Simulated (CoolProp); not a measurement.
A single-stage vapour-compression cycle with the fluid: evaporating at 205.15 K (dew point), condensing at 268.15 K (bubble point), superheat 10 K, subcooling 0 K, compressor efficiency 0.9, no pressure losses. The same conditions are run with several fluids, on thermodynamics alone (safety and materials aside).

Computed with CoolProp (reference Helmholtz-energy equation of state of each fluid (CH3F (R41): Lemmon 2006; CHF3 (R23): Penoncello 2003; C3F8 (R218): Lemmon 2006; R22: Kamei 1995; R1123: Akasaka 2020; R1234yf: Lemmon 2022)).

Rank CH3F (R41), CHF3 (R23), C3F8 (R218), R22, R1123, R1234yf by cooling COP, highest first.

R22 (2.23), R1234yf (2.19), R1123 (2.12), CH3F (R41) (2.03), CHF3 (R23) (1.93), C3F8 (R218) (1.87)

```json
[
 {"fluid": "CH3F (R41)", "pressure ratio": "10.2", "discharge temperature (K)": "377.9", "refrigerating effect (kJ/kg)": "344", "volumetric capacity (kJ/m³)": "1190"},
 {"fluid": "CHF3 (R23)", "pressure ratio": "10.2", "discharge temperature (K)": "338.7", "refrigerating effect (kJ/kg)": "146", "volumetric capacity (kJ/m³)": "1290"},
 {"fluid": "C3F8 (R218)", "pressure ratio": "18.4", "discharge temperature (K)": "269.0", "refrigerating effect (kJ/kg)": "60.5", "volumetric capacity (kJ/m³)": "123"},
 {"fluid": "R22", "pressure ratio": "18.2", "discharge temperature (K)": "352.4", "refrigerating effect (kJ/kg)": "186", "volumetric capacity (kJ/m³)": "211"},
 {"fluid": "R1123", "pressure ratio": "13.3", "discharge temperature (K)": "317.2", "refrigerating effect (kJ/kg)": "153", "volumetric capacity (kJ/m³)": "505"},
 {"fluid": "R1234yf", "pressure ratio": "20.9", "discharge temperature (K)": "294.8", "refrigerating effect (kJ/kg)": "131", "volumetric capacity (kJ/m³)": "107"}
]
```
